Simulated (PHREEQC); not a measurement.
## Arsenic or selenium liquor (model solution)

A solution holds 22 mmol/kgw H3AsO4, 0.49 mmol/kgw NaHCO3 and 0.71 mmol/kgw FeCl3, at 25 °C. Closed to the air; pH follows from the charge balance.

Computed with PHREEQC (ion-association model, wateq4f.dat).

Task: Give the saturation index SI = log(IAP/K) of Hematite (Fe2O3), Scorodite (FeAsO4:2H2O), Fe(OH)3(a) (Fe(OH)3), Goethite (FeOOH), before anything precipitates. Which could form?

Result: Hematite +9.11; Scorodite -0.20; Fe(OH)3(a) -2.34; Goethite +3.55. Supersaturated: Hematite, Goethite. (pH 2.10.)

The database's scorodite may be far more soluble than the real mineral, and it has no iron arsenate complexes; the constant wasn't checked at its source.

A positive SI says that a solid can form, not how fast.
